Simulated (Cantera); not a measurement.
# Adiabatic ignition

An adiabatic, constant-pressure homogeneous reactor starts with 2.27 % CH4, 10.3 % O2, 87.4 % N2, equivalence ratio 0.44, at 1048 K and 4.70 bar.

Computed with Cantera and GRI-Mech 3.0 (53 species, 325 reactions).

```json
[
 {"t (s)": "6.00e-6", "T (K)": "1048", "x CH4": "0.0227", "x O2": "0.103", "x H2O2": "<1e-12", "x C2H2": "<1e-12", "x CH2O": "<1e-12", "x CH3": "1.11e-10"},
 {"t (s)": "1.26e-5", "T (K)": "1048", "x CH4": "0.0227", "x O2": "0.103", "x H2O2": "<1e-12", "x C2H2": "<1e-12", "x CH2O": "1.25e-12", "x CH3": "2.35e-10"},
 {"t (s)": "2.66e-5", "T (K)": "1048", "x CH4": "0.0227", "x O2": "0.103", "x H2O2": "<1e-12", "x C2H2": "<1e-12", "x CH2O": "5.47e-12", "x CH3": "4.94e-10"},
 {"t (s)": "5.59e-5", "T (K)": "1048", "x CH4": "0.0227", "x O2": "0.103", "x H2O2": "3.89e-12", "x C2H2": "<1e-12", "x CH2O": "2.43e-11", "x CH3": "1.04e-9"},
 {"t (s)": "0.000118", "T (K)": "1048", "x CH4": "0.0227", "x O2": "0.103", "x H2O2": "1.69e-11", "x C2H2": "<1e-12", "x CH2O": "1.09e-10", "x CH3": "2.22e-9"},
 {"t (s)": "0.000247", "T (K)": "1048", "x CH4": "0.0227", "x O2": "0.103", "x H2O2": "7.07e-11", "x C2H2": "<1e-12", "x CH2O": "4.89e-10", "x CH3": "4.77e-9"},
 {"t (s)": "0.000521", "T (K)": "1048", "x CH4": "0.0226", "x O2": "0.103", "x H2O2": "2.82e-10", "x C2H2": "<1e-12", "x CH2O": "2.25e-9", "x CH3": "1.05e-8"},
 {"t (s)": "0.00110", "T (K)": "1048", "x CH4": "0.0226", "x O2": "0.103", "x H2O2": "1.02e-9", "x C2H2": "<1e-12", "x CH2O": "1.08e-8", "x CH3": "2.46e-8"},
 {"t (s)": "0.00230", "T (K)": "1048", "x CH4": "0.0226", "x O2": "0.103", "x H2O2": "3.13e-9", "x C2H2": "<1e-12", "x CH2O": "5.74e-8", "x CH3": "6.42e-8"},
 {"t (s)": "0.00485", "T (K)": "1048", "x CH4": "0.0226", "x O2": "0.103", "x H2O2": "7.79e-9", "x C2H2": "<1e-12", "x CH2O": "3.50e-7", "x CH3": "1.82e-7"},
 {"t (s)": "0.0102", "T (K)": "1048", "x CH4": "0.0226", "x O2": "0.103", "x H2O2": "1.52e-8", "x C2H2": "<1e-12", "x CH2O": "1.96e-6", "x CH3": "3.68e-7"},
 {"t (s)": "0.0215", "T (K)": "1048", "x CH4": "0.0226", "x O2": "0.103", "x H2O2": "2.75e-8", "x C2H2": "<1e-12", "x CH2O": "7.43e-6", "x CH3": "4.85e-7"},
 {"t (s)": "0.0452", "T (K)": "1048", "x CH4": "0.0226", "x O2": "0.103", "x H2O2": "7.05e-8", "x C2H2": "5.03e-12", "x CH2O": "2.61e-5", "x CH3": "7.17e-7"},
 {"t (s)": "0.0951", "T (K)": "1050", "x CH4": "0.0224", "x O2": "0.103", "x H2O2": "5.80e-7", "x C2H2": "3.81e-10", "x CH2O": "0.000144", "x CH3": "1.71e-6"},
 {"t (s)": "0.200", "T (K)": "1563", "x CH4": "<1e-12", "x O2": "0.0577", "x H2O2": "6.97e-9", "x C2H2": "<1e-12", "x CH2O": "<1e-12", "x CH3": "<1e-12"}
]
```
x: mole fraction; the columns are a selection and need not sum to one.

| Quantity | Value |
|---|---|
| time of steepest temperature rise | 0.131 s |
| temperature at 0.200 s | 1563 K |
| equilibrium temperature | 1561 K |
| x(CH4) at 0.200 s | <1e-12 (gas-phase equilibrium <1e-12) |
| x(O2) at 0.200 s | 0.0577 (gas-phase equilibrium 0.0573) |
| x(H2O2) at 0.200 s | 6.97e-9 (gas-phase equilibrium 6.86e-9) |
